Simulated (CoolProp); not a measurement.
R1234yf at 395.47 K and 0.155 MPa is throttled through a valve to 0.0033 MPa with no heat exchange. Each further row changes one setting.

Model: reference Helmholtz-energy equation of state, Lemmon 2022, in CoolProp.

```
case                         final density (kg/m³)
---------------------------  ---------------------
as stated                                        …
outlet pressure 0.00099 MPa                      …
outlet pressure 0.00429 MPa                      …
```

Problem. What belongs in the gaps?

Solution. 
- as stated, final density (kg/m³): 0.115
- outlet pressure 0.00099 MPa, final density (kg/m³): 0.0344
- outlet pressure 0.00429 MPa, final density (kg/m³): 0.149
